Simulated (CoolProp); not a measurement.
A single-stage vapour-compression cycle with the fluid: evaporating at 309.15 K (dew point), condensing at 350.15 K (bubble point), superheat 5 K, subcooling 5 K, compressor efficiency 0.7, no pressure losses. The same conditions are run with several fluids, on thermodynamics alone (safety and materials aside).

The numbers come from the reference Helmholtz-energy equation of state of each fluid (R1234yf: Lemmon 2022; n-heptane: Span 2003; tetrahydrofuran: Fiedler 2023; cyclopropane: Polt 1992; carbonyl sulfide: Lemmon 2006; R365MFC: Lemmon 2016) in CoolProp. The equations of Platzer and Polt are older, rougher fits.

Rank R1234yf, n-heptane, tetrahydrofuran, cyclopropane, carbonyl sulfide, R365MFC by cooling COP, highest first.

tetrahydrofuran (4.86), n-heptane (4.64), R365MFC (4.49), cyclopropane (4.33), carbonyl sulfide (4.03), R1234yf (3.65)

```csv
fluid,pressure ratio,discharge temperature (K),refrigerating effect (kJ/kg),volumetric capacity (kJ/m³)
R1234yf,2.58,358.7,85.5,4270
n-heptane,5.01,350.2,282,112
tetrahydrofuran,4.17,377.8,377,362
cyclopropane,2.47,373.1,304,5530
carbonyl sulfide,2.32,392.4,181,8540
R365MFC,3.73,350.1,143,735
```

The compression ends wet for: n-heptane; R365MFC.
